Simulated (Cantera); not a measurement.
A closed system holds: 1 mol CHF3, 0.54 mol Si, 0.47 mol H2, at 650 K and 36.0 Pa.

Cantera equilibrium calculation (NASA polynomials, part measured and part estimated; ideal gas, pure solids and liquids). Candidate condensed phases: C, C6H6, C7H8, C8H18, Si, SiC; 113 gas species. Rates play no part.

Base state: HF 0.436, H2 0.284, SiF4 0.280, CH4 0.000754 (mole fractions); condensed: C(graphite).

**Question.** What changes in the equilibrium state with this change: temperature from 650 K to 3350 K?

**Answer.** 
```json
[
 {"species": "F", "before": "<1e-9", "after": "0.448"},
 {"species": "H", "before": "<1e-9", "after": "0.290"},
 {"species": "C", "before": "<1e-9", "after": "0.136"},
 {"species": "HF", "before": "0.436", "after": "0.0249"},
 {"species": "Si", "before": "<1e-9", "after": "0.0793"},
 {"species": "SiF4", "before": "0.280", "after": "4.66e-8"},
 {"species": "H2", "before": "0.284", "after": "0.000176"},
 {"species": "SiF", "before": "<1e-9", "after": "0.00671"},
 {"species": "C2", "before": "<1e-9", "after": "0.00631"},
 {"species": "CF", "before": "<1e-9", "after": "0.00484"},
 {"species": "C(graphite), mol", "before": "0.999", "after": "0"}
]
```
The tables' values for SiF, SiF2, SiF3 are old estimates; treat these amounts as uncertain.
